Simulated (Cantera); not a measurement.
Feed: 1 mol SF6, 0.28 mol H2O, 3.1 mol N2, at 775 °C.

These are equilibrium values from Cantera (NASA tables, ideal gas, pure condensed phases), not measurements of a reactor. Candidate condensed phases: H2O, H2SO4, S; 62 gas species. The tables' values for SOF2 are old estimates; treat these amounts as uncertain. Kinetics and transport are ignored.

Q: At 20.3 Torr, list the 6 most abundant gas species with their mole fractions, and the condensed phases.

A: N2 0.665, SF6 0.184, HF 0.120, SO2F2 0.0299, SF4 0.000281, F 0.000199. Condensed: gas only.
